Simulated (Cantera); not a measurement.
Feed: 1 mol Si, 2 mol Br₂, 5.2 mol H₂, equilibrated at 1323 K and 0.133 bar.

Equilibrium computed with Cantera from the NASA thermochemical tables; the gas is ideal and each condensed phase is pure. Candidate condensed phases: Br₂, Si; 19 gas species. The tables' values for SiBr₃ are old estimates; treat these amounts as uncertain. Kinetics and transport are ignored.

Base state: H₂ 0.675, HBr 0.177, SiBr₂ 0.0799, SiBr₄ 0.0508, SiBr₃ 0.0104, SiHBr₃ 0.00603, SiH₂Br₂ 0.000342, Br 0.000200 (mole fractions); condensed: gas only.

Problem. What changes in the equilibrium state with this change: temperature from 1323 K to 898.15 K?

Solution. 
| species | before | after |
|---|---|---|
| H₂ | 0.675 | 0.824 |
| SiBr₄ | 0.0508 | 0.148 |
| HBr | 0.177 | 0.0156 |
| SiBr₂ | 0.0799 | 0.000238 |
| SiBr₃ | 0.0104 | 0.000244 |
| SiHBr₃ | 0.00603 | 0.0123 |
| Br | 0.000200 | 2.28e-8 |
| SiH₂Br₂ | 0.000342 | 0.000480 |
| Si(s), mol | 0 | 0.00250 |
